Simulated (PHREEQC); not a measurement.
Part of a PHREEQC output (ion-association model, phreeqc.dat) (species under 1e-09 mol/kgw left out):

```
Initial solution 1.

-----------------------------Solution composition------------------------------

	Elements           Molality       Moles

	F                 4.800e-03   4.800e-03
	N(-3)             1.700e-03   1.700e-03
	S(6)              2.200e-04   2.200e-04

----------------------------Description of solution----------------------------

                                       pH  =   3.046      Charge balance
                                       pe  =   4.000
    Specific Conductance (µS/cm,  20°C)  = 521
                        Density (g/cm³)  =   0.99829
                               Volume (L)  =   1.00186
                        Activity of water  =   1.000
                 Ionic strength (mol/kgw)  =   2.848e-03
                       Mass of water (kg)  =   1.000e+00
                 Total alkalinity (eq/kg)  =  -3.540e-03
                       Temperature (°C)  =  20.00
                  Electrical balance (eq)  =  -2.224e-16
 Percent error, 100*(Cat-|An|)/(Cat+|An|)  =  -0.00
                               Iterations  =   7
                                  Total H  = 1.110228e+02
                                  Total O  = 5.550710e+01

----------------------------Distribution of species----------------------------

                                               Log       Log       Log    mole V
   Species          Molality    Activity  Molality  Activity     Gamma  cm³/mol

   H+              9.483e-04   8.987e-04    -3.023    -3.046    -0.023      0.00
   H2O             5.551e+01   9.999e-01     1.744    -0.000     0.000     18.05
F             4.800e-03
   HF              2.558e-03   2.559e-03    -2.592    -2.592     0.000     12.26
   F-              2.201e-03   2.076e-03    -2.657    -2.683    -0.025     -1.37
   HF2-            2.071e-05   1.955e-05    -4.684    -4.709    -0.025     21.83
N(-3)         1.700e-03
   NH4+            1.696e-03   1.598e-03    -2.770    -2.796    -0.026     17.81
   NH4SO4-         3.524e-06   3.326e-06    -5.453    -5.478    -0.025     36.03
S(6)          2.200e-04
   SO4-2           2.030e-04   1.615e-04    -3.692    -3.792    -0.099     13.88
   HSO4-           1.344e-05   1.268e-05    -4.872    -4.897    -0.025     39.93
   NH4SO4-         3.524e-06   3.326e-06    -5.453    -5.478    -0.025     36.03

------------------------------Saturation indices-------------------------------

  Phase               SI** log IAP   log K(293 K,   1 atm)

  H2(g)           -14.13    -17.22   -3.09  H2
  H2O(g)           -1.63     -0.00    1.63  H2O
  NH3(g)          -11.05     -9.15    1.90  NH3
  O2(g)           -56.73    -59.58   -2.85  O2

**For a gas, SI = log10(fugacity). Fugacity = pressure * phi / 1 atm.
  For ideal gases, phi = 1.
```

Q: What share of the S does its main species hold, and what mean charge does dissolved S carry?

A: SO4-2 holds 92 % of the S; over all its species the charge per S is -1.92.

Precipitation was switched off in this run. Rows of some solids may be left out of the saturation table. The pe isn't typed and stays at its default of 4, so the indices of metals, sulfur and redox gases mean little.
